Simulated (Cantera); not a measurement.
A perfectly stirred reactor is fed with C₂H₆ : O₂ : N₂ = 0.016 : 0.0024 : 1 (molar parts), at 10.0 bar; it is held at 1525 K, and followed from long to short residence time.

Detailed kinetics in Cantera: GRI-Mech 3.0 (53 species, 325 reactions). GRI-Mech 3.0 stops at C3 and has no aromatics, soot or wall deposition, so with more carbon than oxygen in the feed, carbon stays in small species such as C2H2 where larger ones or solid carbon would form.

Task: What does this change do: temperature 1525 to 1450 K?

Result: 
```json
[
 {"quantity": "x(C₂H₆) at τ = 14.0 s", "before": "2.03e-6", "after": "5.39e-6"},
 {"quantity": "x(O₂) at τ = 14.0 s", "before": "1.25e-6", "after": "2.74e-6"},
 {"quantity": "x(H₂O₂) at τ = 14.0 s", "before": "5.04e-12", "after": "1.10e-11"},
 {"quantity": "x(HO₂) at τ = 14.0 s", "before": "3.86e-10", "after": "6.79e-10"},
 {"quantity": "x(CH₂O) at τ = 14.0 s", "before": "1.05e-8", "after": "3.93e-8"},
 {"quantity": "x(C₂H₆) at τ = 0.160 s", "before": "4.63e-5", "after": "9.11e-5"},
 {"quantity": "x(O₂) at τ = 0.160 s", "before": "7.12e-5", "after": "8.14e-5"},
 {"quantity": "x(H₂O₂) at τ = 0.160 s", "before": "2.82e-10", "after": "5.61e-10"},
 {"quantity": "x(HO₂) at τ = 0.160 s", "before": "2.29e-8", "after": "3.58e-8"},
 {"quantity": "x(CH₂O) at τ = 0.160 s", "before": "7.22e-7", "after": "1.43e-6"}
]
```
